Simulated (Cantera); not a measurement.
A freely propagating, adiabatic, planar premixed flame of C₂H₆ : O₂ : N₂ = 1 : 3.65 : 17.5 (molar parts), equivalence ratio 0.96, unburnt at 575 K and 0.980 bar; mixture-averaged transport, grid criteria slope 0.08 and curve 0.16, no radiation.

Cantera simulation using GRI-Mech 3.0 (53 species, 325 reactions); the numbers are that mechanism's predictions, not measurements. Burning velocities carry a grid error of a few per cent, more on coarse grids.

Problem. What does this change do: C2H6 1 to 0.78 parts?

Solution. 
| quantity | before | after |
|---|---|---|
| laminar burning velocity | 86.6 cm/s | 63.2 cm/s |
| thermal thickness | 0.406 mm | 0.482 mm |
| peak x(OH) | 0.00660 | 0.00476 |
| peak x(HCO) | 5.33e-5 | 2.77e-5 |
| peak x(C₂H₄) | 0.00464 | 0.00371 |

Problem. What does this change do: N2 17.5 to 14 parts?

Solution. 
| quantity | before | after |
|---|---|---|
| laminar burning velocity | 86.6 cm/s | 123 cm/s |
| thermal thickness | 0.406 mm | 0.312 mm |
| peak x(OH) | 0.00660 | 0.0101 |
| peak x(HCO) | 5.33e-5 | 8.92e-5 |
| peak x(C₂H₄) | 0.00464 | 0.00549 |
